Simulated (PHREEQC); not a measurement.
Make-up at 25 °C: 2.9 mol H2SO4 and 0.028 mol Na2SO4 per kg of water. Closed to the air; pH follows from the charge balance.

Computed with PHREEQC (Pitzer model, pitzer.dat).

**Question.** Give the saturation index SI = log(IAP/K) of Thenardite (Na2SO4), Mirabilite (Na2SO4:10H2O), before anything precipitates. Which could form?

**Answer.** Thenardite -4.50; Mirabilite -4.23. All of them are undersaturated. (pH -1.07.)

In brines, pH and single-ion activities rest on the MacInnes convention.
